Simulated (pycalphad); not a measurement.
All values are pycalphad results on the COST 507 light-alloy database (1999) (1 atm), not direct measurements. These are 1990s assessments: newer ones move some temperatures and phases. Amounts are mole fractions of atoms.

Q: Give the equilibrium state of N-67.87B (at.%) at 3100 K.

A: 
```
T = 3100.00 K, P = 101325 Pa, N = 1 mol of atoms
G = -206741 J/mol, H = 101590 J/mol, S = 99.46 J/(mol K)  (SER reference)
chemical potentials (J/mol): N -367249, B -130756
phase             fraction       x(N)       x(B)
LIQUID              0.6779    0.00013     0.9999
GAS                 0.3221     0.9972     0.0028
```

Q: Give the equilibrium state of N-67.87B (at.%) at 2200 K.

A: BN_HP4, fraction 0.643, with 50.0 B at.%; BETA_RHOMBO_B, fraction 0.357, with 100 B at.%.

Database names, with the compositions (at.%) that they take in these runs: BN_HP4: N 50 B 50. BETA_RHOMBO_B is β-boron.
